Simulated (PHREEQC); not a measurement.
NaOH is added in steps, without added water, to 1 kg of water holding 0.022 mol NH4HF2, 6.5e-05 mol H2SiF6, 0.022 mol HBF4 and 0.22 mol HCl, at 83 °C. O2 is buffered at 0.21 atm. The system is closed to CO2. Nothing may precipitate in this run.

Base run: PHREEQC, ion-association model, wateq4f.dat. Each further column changes one thing. The table gives H4SiO4 (mol/kgw).

```json
[
 {"NaOH added (mol)": "0", "base": "1.20e-5", "NH4HF2 replaced by HF at the same molality": "3.80e-5", "temperature from 83 to 55 °C": "1.71e-7", "0.072 mol/kgw NaHF2 added": "3.48e-9", "solids may form": "1.20e-5"},
 {"NaOH added (mol)": "0.039", "base": "9.29e-6", "NH4HF2 replaced by HF at the same molality": "3.47e-5", "temperature from 83 to 55 °C": "1.19e-7", "0.072 mol/kgw NaHF2 added": "…", "solids may form": "9.29e-6"},
 {"NaOH added (mol)": "0.08775", "base": "5.92e-6", "NH4HF2 replaced by HF at the same molality": "2.94e-5", "temperature from 83 to 55 °C": "6.59e-8", "0.072 mol/kgw NaHF2 added": "6.47e-10", "solids may form": "5.92e-6"},
 {"NaOH added (mol)": "0.1268", "base": "3.44e-6", "NH4HF2 replaced by HF at the same molality": "2.39e-5", "temperature from 83 to 55 °C": "…", "0.072 mol/kgw NaHF2 added": "1.29e-10", "solids may form": "3.44e-6"},
 {"NaOH added (mol)": "0.1755", "base": "1.00e-6", "NH4HF2 replaced by HF at the same molality": "1.48e-5", "temperature from 83 to 55 °C": "8.75e-9", "0.072 mol/kgw NaHF2 added": "6.28e-12", "solids may form": "1.00e-6"},
 {"NaOH added (mol)": "0.2145", "base": "5.51e-8", "NH4HF2 replaced by HF at the same molality": "5.58e-6", "temperature from 83 to 55 °C": "5.85e-10", "0.072 mol/kgw NaHF2 added": "…", "solids may form": "5.51e-8"},
 {"NaOH added (mol)": "0.2632", "base": "9.37e-8", "NH4HF2 replaced by HF at the same molality": "…", "temperature from 83 to 55 °C": "…", "0.072 mol/kgw NaHF2 added": "1.21e-11", "solids may form": "9.37e-8"},
 {"NaOH added (mol)": "0.3023", "base": "9.38e-6", "NH4HF2 replaced by HF at the same molality": "1.16e-5", "temperature from 83 to 55 °C": "…", "0.072 mol/kgw NaHF2 added": "1.49e-10", "solids may form": "9.38e-6"},
 {"NaOH added (mol)": "0.351", "base": "5.54e-5", "NH4HF2 replaced by HF at the same molality": "1.58e-5", "temperature from 83 to 55 °C": "5.21e-5", "0.072 mol/kgw NaHF2 added": "9.94e-8", "solids may form": "5.54e-5"},
 {"NaOH added (mol)": "0.39", "base": "1.52e-6", "NH4HF2 replaced by HF at the same molality": "5.74e-7", "temperature from 83 to 55 °C": "6.72e-7", "0.072 mol/kgw NaHF2 added": "6.13e-5", "solids may form": "1.52e-6"}
]
```

Problem. Some entries are withheld; supply them.

Solution. 
- 0.039, 0.072 mol/kgw NaHF2 added: 1.94e-9
- 0.1268, temperature from 83 to 55 °C: 3.41e-8
- 0.2145, 0.072 mol/kgw NaHF2 added: 3.99e-12
- 0.2632, NH4HF2 replaced by HF at the same molality: 2.81e-7
- 0.2632, temperature from 83 to 55 °C: 7.32e-9
- 0.3023, temperature from 83 to 55 °C: 1.92e-6

Away from 25 °C the constants follow the database's enthalpies or fits; those with neither stay at their 25 °C values. SiF6-2 is the database's only silicon fluoride. Real BF4- forms and hydrolyses slowly; the run takes it at equilibrium. wateq4f.dat counts part of the HF as a dimer, H2F2, which phreeqc.dat doesn't know; its constant is uncertain. Solids allowed in the column 'solids may form': Quartz, Halite.
